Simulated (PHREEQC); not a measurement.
Synthetic water in mg/L, 55 °C, pH 2.76, pe 11.1: Na 50.5; K 34.4; Ca 56.3; Mg 60.6; Cl 157; S(6) as SO4 486; Zn 1.4; Al 3.03; Ba 2.75; O(0) (dissolved oxygen) 5.22.

Valence states are taken as typed.

All values are PHREEQC results (ion-association model, phreeqc.dat), not measurements.

No solid was allowed to form.

### Question
Order these Al species by the share of Al that they hold, largest first: Al+3, Al(SO4)2-, AlSO4+, AlOH+2.

### Answer
AlSO4+ (73 %), Al+3 (22 %), Al(SO4)2- (4.7 %), AlOH+2 (0.47 %)

The pH is 2.76 and the ionic strength 0.0171 mol/kgw. Examples of supersaturated solids here: Barite. Others may be too. Away from 25 °C the constants follow the database's enthalpies or fits; those with neither stay at their 25 °C values.
